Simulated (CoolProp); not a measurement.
The fluid at 423 K and 2.22 MPa (stagnation) flows isentropically through a choked orifice. The same conditions are run with several fluids, on thermodynamics alone (safety and materials aside).

Model: reference Helmholtz-energy equation of state of each fluid (1-butene: Lemmon 2005; nitrogen: Span 2000; R407C: Lemmon 2003; R22: Kamei 1995; R507A: Lemmon 2003), in CoolProp. Blends and air are pseudo-pure fits.

```
fluid     throat to inlet pressure ratio  mass flux (kg/(m² s))  throat temperature (K)
--------  ------------------------------  ---------------------  ----------------------
1-butene                             [?]                   5950                   402.2
nitrogen                             [?]                   4290                   351.9
R407C                              0.591                   7190                     [?]
R22                                0.582                    [?]                     [?]
R507A                                [?]                   7640                   402.7
```

### Question
What belongs in the gaps?

### Answer

- 1-butene, throat to inlet pressure ratio: 0.613
- nitrogen, throat to inlet pressure ratio: 0.526
- R407C, throat temperature (K): 398.8
- R22, mass flux (kg/(m² s)): 7300
- R22, throat temperature (K): 391.6
- R507A, throat to inlet pressure ratio: 0.597
